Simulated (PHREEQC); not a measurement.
**Brackish or sea water**

A made-up water analysis in mg/kgw, 18 °C, pH 7.03:

```csv
constituent,mg/kgw
Na,3800
K,20.4
Ca,53.7
Mg,299
Cl,6370
S(6) as SO4,276
Alkalinity as HCO3,55.5
Si as SiO2,56.6
Ba,2.75
```

Valence states are taken as typed.

All values are PHREEQC results (Pitzer model, pitzer.dat), not measurements.

Task: Give the saturation index SI = log(IAP/K) of Magnesite (MgCO3), Halite (NaCl), before anything precipitates. Which could form?

Result: Magnesite -1.12; Halite -3.36. All of them are undersaturated. (pH 7.03.)
